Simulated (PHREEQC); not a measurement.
Model water analysis in mg/L, 25 °C, pH 7.17, pe 10.9: Na 170; K 297; Ca 253; Mg 43.6; Cl 727; S(6) as SO4 448; Alkalinity as HCO3 30.9; Ba 2.75.

Cl is adjusted to close the charge balance.
Valence states are taken as typed.

Model: ion-association model, wateq4f.dat, run in PHREEQC.

No solid was allowed to form.

Problem. Estimate the ionic strength.

Solution. ionic strength 0.0390 mol/kgw.

Problem. In which forms is Mg present?

Solution. Mg+2 83 %, MgSO4 16 % of the Mg.

Examples of supersaturated solids here: Barite. Others may be too.
